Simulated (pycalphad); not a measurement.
All values are pycalphad results on the COST 507 light-alloy database (1999) (1 atm), not direct measurements. These are 1990s assessments: newer ones move some temperatures and phases. Amounts are mole fractions of atoms.

Problem. Give the equilibrium state of Si-4.327Mn (wt.%) at 910 K.

Solution. DIAMOND_A4, fraction 0.938, with no Mn wt.%; MN11SI19, fraction 0.062, with 53.1 Mn wt.%.

Problem. Give the equilibrium state of Si-4.327Mn (wt.%) at 1430 K.

Solution. DIAMOND_A4, fraction 0.929, with no Mn wt.%; LIQUID, fraction 0.071, with 47.7 Mn wt.%.

Database names, with the compositions (at.%) that they take in these runs: MN11SI19: Si 63 Mn 37. DIAMOND_A4 is diamond (Si). An entry "none" or "no" means that the model of the phase leaves that element out.
